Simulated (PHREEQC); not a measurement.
Part of a PHREEQC output (Pitzer model, pitzer.dat) (species under 1e-09 mol/kgw left out):

```
Initial solution 1.

-----------------------------Solution composition------------------------------

	Elements           Molality       Moles

	C(4)              1.800e-01   1.800e-01
	K                 2.800e-01   2.800e-01
	Na                3.601e-01   3.601e-01
	Si                5.700e-05   5.700e-05

----------------------------Description of solution----------------------------

                                       pH  =  12.778      Charge balance
                                       pe  =   4.000
    Specific Conductance (µS/cm,  42°C)  = 101735
                        Density (g/cm³)  =   1.02332
                               Volume (L)  =   1.01121
                        Activity of water  =   0.983
                 Ionic strength (mol/kgw)  =   8.200e-01
                       Mass of water (kg)  =   1.000e+00
                 Total alkalinity (eq/kg)  =   6.401e-01
                       Total CO2 (mol/kg)  =   1.800e-01
                       Temperature (°C)  =  42.00
                  Electrical balance (eq)  =  -8.814e-10
 Percent error, 100*(Cat-|An|)/(Cat+|An|)  =  -0.00
                               Iterations  =  20
                         Gamma iterations  =   4
                      Osmotic coefficient  =   0.86354
                         Density of water  =   0.99143
                                  Total H  = 1.112928e+02
                                  Total O  = 5.632658e+01

----------------------------Distribution of species----------------------------

                                                    MacInnes  MacInnes
                                MacInnes       Log       Log       Log    mole V
   Species          Molality    Activity  Molality  Activity     Gamma  cm³/mol

   OH-             2.801e-01   1.965e-01    -0.553    -0.707    -0.154     -1.92
   H2O             5.551e+01   9.830e-01     1.744    -0.007     0.000     18.17
C(4)          1.800e-01
   CO3-2           1.799e-01   2.729e-02    -0.745    -1.564    -0.819      1.06
   HCO3-           1.269e-04   7.578e-05    -3.896    -4.120    -0.224     27.65
K             2.800e-01
   K+              2.800e-01   1.763e-01    -0.553    -0.754    -0.201     10.17
Na            3.601e-01
   Na+             3.601e-01   2.110e-01    -0.444    -0.676    -0.232      0.18
Si            5.700e-05
   H2SiO4-2        5.105e-05   3.433e-06    -4.292    -5.464    -1.172     (0)
   H3SiO4-         5.948e-06   3.095e-06    -5.226    -5.509    -0.284     29.11
   H4SiO4          1.954e-09   2.059e-09    -8.709    -8.686     0.023     50.92

------------------------------Saturation indices-------------------------------

  Phase               SI** log IAP   log K(315 K,   1 atm)

  Chalcedony       -5.31     -8.67   -3.36  SiO2
  CO2(g)           -8.96    -10.61   -1.64  CO2
  H2O(g)           -1.10     -0.01    1.09  H2O
  Kalicinite       -5.16    -15.10   -9.94  KHCO3
  Nahcolite        -4.28    -15.02  -10.74  NaHCO3
  Natron           -2.16     -2.99   -0.82  Na2CO3:10H2O
  Quartz           -4.93     -8.67   -3.74  SiO2
  SiO2(a)          -6.15     -8.67   -2.52  SiO2
  Trona            -6.56    -17.95  -11.38  Na3H(CO3)2:2H2O

**For a gas, SI = log10(fugacity). Fugacity = pressure * phi / 1 atm.
  For ideal gases, phi = 1.
```

**Question.** What share of the Si does its main species hold, and what mean charge does dissolved Si carry?

**Answer.** H2SiO4-2 holds 90 % of the Si; over all its species the charge per Si is -1.90.

No solid was allowed to form. Away from 25 °C the constants follow the database's enthalpies or fits; those with neither stay at their 25 °C values. Rows of some solids may be left out of the saturation table. The pe isn't typed and stays at its default of 4, so the indices of metals, sulfur and redox gases mean little. Solids whose constants lack an enthalpy keep their 25 °C log K in the table.
